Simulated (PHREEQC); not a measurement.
Part of a PHREEQC output (Pitzer model, pitzer.dat) (species under 1e-09 mol/kgw left out):

```
Initial solution 1.

-----------------------------Solution composition------------------------------

	Elements           Molality       Moles

	C(4)              5.900e-03   5.900e-03
	Cl                2.600e-02   2.600e-02
	K                 5.949e-03   5.949e-03
	Na                2.600e-02   2.600e-02

----------------------------Description of solution----------------------------

                                       pH  =   8.310      Charge balance
                                       pe  =   4.000
    Specific Conductance (µS/cm,  25°C)  = 3550
                        Density (g/cm³)  =   0.99851
                               Volume (L)  =   1.00361
                        Activity of water  =   0.999
                 Ionic strength (mol/kgw)  =   3.205e-02
                       Mass of water (kg)  =   1.000e+00
                 Total alkalinity (eq/kg)  =   5.949e-03
                       Total CO2 (mol/kg)  =   5.900e-03
                       Temperature (°C)  =  25.00
                  Electrical balance (eq)  =   4.672e-11
 Percent error, 100*(Cat-|An|)/(Cat+|An|)  =   0.00
                               Iterations  =  10
                         Gamma iterations  =   3
                      Osmotic coefficient  =   0.95351
                         Density of water  =   0.99704
                                  Total H  = 1.110182e+02
                                  Total O  = 5.552386e+01

----------------------------Distribution of species----------------------------

                                                    MacInnes  MacInnes
                                MacInnes       Log       Log       Log    mole V
   Species          Molality    Activity  Molality  Activity     Gamma  cm³/mol

   OH-             2.453e-06   2.064e-06    -5.610    -5.685    -0.075     -3.93
   H+              5.807e-09   4.899e-09    -8.236    -8.310    -0.074      0.00
   H2O             5.551e+01   9.989e-01     1.744    -0.000     0.000     18.07
C(4)          5.900e-03
   HCO3-           5.739e-03   5.356e-03    -2.241    -2.271    -0.030     24.94
   CO3-2           1.039e-04   5.006e-05    -3.983    -4.301    -0.317     -3.18
   CO2             5.739e-05   5.766e-05    -4.241    -4.239     0.002     34.43
Cl            2.600e-02
   Cl-             2.600e-02   2.191e-02    -1.585    -1.659    -0.074     18.21
K             5.949e-03
   K+              5.949e-03   4.971e-03    -2.226    -2.304    -0.078      9.13
Na            2.600e-02
   Na+             2.600e-02   2.233e-02    -1.585    -1.651    -0.066     -1.27

------------------------------Saturation indices-------------------------------

  Phase               SI** log IAP   log K(298 K,   1 atm)

  CO2(g)           -2.77     -4.24   -1.47  CO2
  H2O(g)           -1.50     -0.00    1.50  H2O
  Halite           -4.89     -3.31    1.58  NaCl
  Kalicinite       -4.97    -14.91   -9.94  KHCO3
  Nahcolite        -3.52    -14.26  -10.74  NaHCO3
  Natron           -6.78     -7.61   -0.82  Na2CO3:10H2O
  Sylvite          -4.86     -3.96    0.90  KCl
  Trona           -10.48    -21.87  -11.38  Na3H(CO3)2:2H2O

**For a gas, SI = log10(fugacity). Fugacity = pressure * phi / 1 atm.
  For ideal gases, phi = 1.
```

### Question
What share of the C does its main species hold, and what mean charge does dissolved C carry?

### Answer
HCO3- holds 97 % of the C; over all its species the charge per C is -1.01.

No solid was allowed to form. Rows of some solids may be left out of the saturation table. The pe isn't typed and stays at its default of 4, so the indices of metals, sulfur and redox gases mean little.
